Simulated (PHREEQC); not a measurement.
A solution holds 0.0033 mol/kgw NH4HS, 0.16 mol/kgw NaHCO3 and 0.0012 mol/kgw NaAsO2, at 25 °C. Closed to the air; pH follows from the charge balance.

The numbers come from PHREEQC with the ion-association model, wateq4f.dat.

Problem. Give the saturation index SI = log(IAP/K) of Orpiment (As2S3), As2S3(am) (As2S3), Nahcolite (NaHCO3), Natron (Na2CO3:10H2O), before anything precipitates. Which could form?

Solution. Orpiment -0.78; As2S3(am) -2.18; Nahcolite -1.34; Natron -3.74. All of them are undersaturated. (pH 8.13.)
